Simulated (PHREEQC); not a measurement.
PHREEQC input (ion-association model, phreeqc.dat):

```
SOLUTION 1
  temp 25
  units mol/kgw
  pH 7 charge
  F 0.056
  K 0.028
END
```

Output:

```
Initial solution 1.

-----------------------------Solution composition------------------------------

	Elements           Molality       Moles

	F                 5.600e-02   5.600e-02
	K                 2.800e-02   2.800e-02

----------------------------Description of solution----------------------------

                                       pH  =   3.130      Charge balance
                                       pe  =   4.000
    Specific Conductance (µS/cm,  25°C)  = 3402
                        Density (g/cm³)  =   0.99864
                               Volume (L)  =   1.00355
                        Activity of water  =   0.999
                 Ionic strength (mol/kgw)  =   2.885e-02
                       Mass of water (kg)  =   1.000e+00
                 Total alkalinity (eq/kg)  =  -2.800e-02
                       Temperature (°C)  =  25.00
                  Electrical balance (eq)  =  -3.514e-12
 Percent error, 100*(Cat-|An|)/(Cat+|An|)  =  -0.00
                               Iterations  =   7
                                  Total H  = 1.110404e+02
                                  Total O  = 5.550622e+01

----------------------------Distribution of species----------------------------

                                               Log       Log       Log    mole V
   Species          Molality    Activity  Molality  Activity     Gamma  cm³/mol

   H+              8.475e-04   7.421e-04    -3.072    -3.130    -0.058      0.00
   OH-             1.609e-11   1.362e-11   -10.793   -10.866    -0.072     -3.95
   H2O             5.551e+01   9.986e-01     1.744    -0.001     0.000     18.07
F             5.600e-02
   F-              2.635e-02   2.230e-02    -1.579    -1.652    -0.072     -1.19
   HF              2.466e-02   2.482e-02    -1.608    -1.605     0.003     12.50
   HF2-            2.494e-03   2.124e-03    -2.603    -2.673    -0.070     22.19
H(0)          7.746e-18
   H2              3.873e-18   3.899e-18   -17.412   -17.409     0.003     28.61
K             2.800e-02
   K+              2.800e-02   2.372e-02    -1.553    -1.625    -0.072      9.13
O(0)          0.000e+00
   O2              0.000e+00   0.000e+00   -57.566   -57.563     0.003     30.40

------------------------------Saturation indices-------------------------------

  Phase               SI** log IAP   log K(298 K,   1 atm)

  H2(g)           -14.31    -17.41   -3.10  H2
  H2O(g)           -1.50     -0.00    1.50  H2O
  O2(g)           -54.67    -57.56   -2.89  O2

**For a gas, SI = log10(fugacity). Fugacity = pressure * phi / 1 atm.
  For ideal gases, phi = 1.
```

Precipitation was switched off in this run. Rows of some solids may be left out of the saturation table. The pe isn't typed and stays at its default of 4, so the indices of metals, sulfur and redox gases mean little. The printed conductance leaves out ions that have no diffusion coefficient in the database.
